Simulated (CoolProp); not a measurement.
The fluid at 302.88 K and 0.00633 MPa expands adiabatically to 0.00046 MPa with isentropic efficiency 0.8. The same conditions are run with several fluids, on thermodynamics alone (safety and materials aside).

Values from CoolProp's reference Helmholtz-energy equation of state of each fluid (methanol: de Reuck 1993; R1123: Akasaka 2020; ethane: Bücker 2006).

Q: Rank methanol, R1123, ethane by work (kJ/kg), highest first.

A: ethane (141), methanol (139), R1123 (54.7)

```csv
fluid,final temperature (K),final phase,final density (kg/m³)
methanol,242.8,"two-phase, vapour fraction 0.955",0.00769
R1123,233.2,gas,0.0195
ethane,214.3,gas,0.00776
```
